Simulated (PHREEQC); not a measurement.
Dissolve 6 mol/kgw NaCl and 0.017 mol/kgw H3BO3 at 22 °C. Closed to the air; pH follows from the charge balance.

Equilibrium calculation in PHREEQC: Pitzer model, pitzer.dat.

Each row changes one thing in this solution. Precipitation was switched off in this run.

```json
[
 {"case": "as made", "pH": "4.54", "ionic strength (mol/kgw)": "6.00", "B(OH)4- (mol/kgw)": "3.80e-6", "SI of Boric_acid,s (B(OH)3)": "-1.77"},
 {"case": "diluted 5-fold with water", "pH": "5.63", "ionic strength (mol/kgw)": "1.20", "B(OH)4- (mol/kgw)": "2.30e-6", "SI of Boric_acid,s (B(OH)3)": "-2.45"},
 {"case": "H3BO3 from 0.017 to 0.0153 mol/kgw", "pH": "4.56", "ionic strength (mol/kgw)": "6.00", "B(OH)4- (mol/kgw)": "3.62e-6", "SI of Boric_acid,s (B(OH)3)": "-1.82"},
 {"case": "diluted 2-fold with water", "pH": "5.14", "ionic strength (mol/kgw)": "3.00", "B(OH)4- (mol/kgw)": "3.53e-6", "SI of Boric_acid,s (B(OH)3)": "-2.06"},
 {"case": "NaCl left out", "pH": "5.50", "ionic strength (mol/kgw)": "3.16e-6", "B(OH)4- (mol/kgw)": "3.11e-6", "SI of Boric_acid,s (B(OH)3)": "-1.74"},
 {"case": "diluted 100-fold with water", "pH": "6.47", "ionic strength (mol/kgw)": "0.0600", "B(OH)4- (mol/kgw)": "3.75e-7", "SI of Boric_acid,s (B(OH)3)": "-3.74"},
 {"case": "0.16 mol/kgw Na2CO3 added", "pH": "9.85", "ionic strength (mol/kgw)": "6.46", "B(OH)4- (mol/kgw)": "0.0166", "SI of Boric_acid,s (B(OH)3)": "-3.44"},
 {"case": "NaCl replaced by LiCl at the same molality", "pH": "3.98", "ionic strength (mol/kgw)": "6.00", "B(OH)4- (mol/kgw)": "6.26e-6", "SI of Boric_acid,s (B(OH)3)": "-1.27"},
 {"case": "H3BO3 from 0.017 to 0.17 mol/kgw", "pH": "3.74", "ionic strength (mol/kgw)": "6.00", "B(OH)4- (mol/kgw)": "6.21e-6", "SI of Boric_acid,s (B(OH)3)": "-0.77"}
]
```

In brines, pH and single-ion activities rest on the MacInnes convention.
